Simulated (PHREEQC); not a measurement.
Predominance of Cd at 25 °C: total Cd 0.0001 mol/kgw, S(6) 0.00033, in an inert sodium salt; pH is set by adding NaOH or an inert acid, and the ionic strength runs from 0.011 to 0.15 mol/kgw over the map. No CO2 enters from the air. The second axis is pe, inside the stability field of water, with full redox equilibrium. Only these solids could form: Cd(OH)2, Greenockite, CdMetal.  Each point names the form that holds most of the Cd.

Computed with PHREEQC (ion-association model, wateq4f.dat).

Question: At pe = 3.5, how does the predominant form change with pH (grid from 1 to 13, step 1)?

Answer: Greenockite (solid) at pH 1; Cd+2 at pH 2 to 9; Cd(OH)2 (solid) at pH 10 to 13.

Question: At pe = -4, how does the predominant form change with pH (grid from 5 to 13, step 1)?

Answer: Greenockite (solid) at pH 5 to 9; Cd(OH)2 (solid) at pH 10 to 13.

Phases and species missing from the database can't appear, and slow reactions may keep a real system off this map.
